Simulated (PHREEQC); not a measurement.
Copper plating or etch bath

Consider water at 25 °C with 0.16 mol CuSO4, 0.015 mol HNO3 and 0.00048 mol Na2SO4 per kg of water. Closed to the air; pH follows from the charge balance.

Equilibrium calculation in PHREEQC: ion-association model, wateq4f.dat.

### Question
Give the saturation index SI = log(IAP/K) of Tenorite (CuO), Cu(OH)2 (Cu(OH)2), before anything precipitates. Which could form?

### Answer
Tenorite -4.46; Cu(OH)2 -5.48. All of them are undersaturated. (pH 2.40.)
